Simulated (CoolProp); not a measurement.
The fluid at 504.57 K and 1.12 MPa is throttled through a valve to 0.302 MPa with no heat exchange. The same conditions are run with several fluids, on thermodynamics alone (safety and materials aside).

Computed with CoolProp (reference Helmholtz-energy equation of state of each fluid (octamethylcyclotetrasiloxane (D4): Thol 2015; n-dodecane: Lemmon 2004; m-xylene: Zhou 2012; o-xylene: Zhou 2012; ethylbenzene: Zhou 2012)).

**Question.** Rank octamethylcyclotetrasiloxane (D4), n-dodecane, m-xylene, o-xylene, ethylbenzene by temperature change (K), highest first.

**Answer.** n-dodecane (+0.1), octamethylcyclotetrasiloxane (D4) (-6.9), o-xylene (-40.4), m-xylene (-46.4), ethylbenzene (-49.2)

```json
[
 {"fluid": "octamethylcyclotetrasiloxane (D4)", "final phase": "two-phase, vapour fraction 0.131", "final density (kg/m³)": "159"},
 {"fluid": "n-dodecane", "final phase": "liquid", "final density (kg/m³)": "580"},
 {"fluid": "m-xylene", "final phase": "two-phase, vapour fraction 0.360", "final density (kg/m³)": "25.2"},
 {"fluid": "o-xylene", "final phase": "two-phase, vapour fraction 0.317", "final density (kg/m³)": "28.3"},
 {"fluid": "ethylbenzene", "final phase": "two-phase, vapour fraction 0.392", "final density (kg/m³)": "23.4"}
]
```
